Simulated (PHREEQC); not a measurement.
Brine (model solution)

Make-up at 80 °C: 2.6 mol/kgw MgCl2 and 2.5 mol/kgw KCl. Closed to the air; pH follows from the charge balance.

Computed with PHREEQC (Pitzer model, pitzer.dat).

Task: Give the saturation index SI = log(IAP/K) of Sylvite (KCl), MgCl2_4H2O (MgCl2:4H2O), Bischofite (MgCl2:6H2O), Carnallite (KMgCl3:6H2O), before anything precipitates. Which could form?

Result: Sylvite -0.14; MgCl2_4H2O -3.90; Bischofite -2.26; Carnallite -1.53. All of them are undersaturated.

Constants without temperature data keep their 25 °C values here.

A positive SI says that a solid can form, not how fast.
